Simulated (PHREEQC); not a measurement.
A solution holds 0.045 mol Ni(NO3)2, 0.16 mol NaCl and 4e-05 mol HCl per kg of water, at 25 °C. Closed to the air; pH follows from the charge balance.

Equilibrium calculation in PHREEQC: ion-association model, wateq4f.dat.

**Question.** Give the saturation index SI = log(IAP/K) of Ni(OH)2 (Ni(OH)2), Halite (NaCl), before anything precipitates. Which could form?

**Answer.** Ni(OH)2 -3.74; Halite -3.49. All of them are undersaturated. (pH 4.50.)
